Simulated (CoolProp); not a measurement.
A single-stage vapour-compression cycle with R1234yf: evaporating at 260.15 K (dew point), condensing at 312.15 K (bubble point), superheat 10 K, subcooling 2 K, compressor efficiency 0.6, no pressure losses. Each further row changes one setting.

Computed with CoolProp (reference Helmholtz-energy equation of state, Lemmon 2022).

| case | cooling COP | pressure ratio | discharge temperature (K) | refrigerating effect (kJ/kg) | volumetric capacity (kJ/m³) |
|---|---|---|---|---|---|
| as stated | 2.24 | 5.01 | 336.6 | 113 | 1210 |
| evaporating temperature 265.15 K | 2.61 | 4.16 | 334.6 | 116 | 1490 |
| condensing temperature 307.15 K | 2.59 | 4.40 | 331.0 | 120 | 1290 |
| subcooling 7 K | 2.38 | 5.01 | 336.6 | 120 | 1290 |
| superheat 20 K | 2.30 | 5.01 | 347.1 | 122 | 1250 |
| compressor efficiency 0.5 | 1.87 | 5.01 | 345.8 | 113 | 1210 |
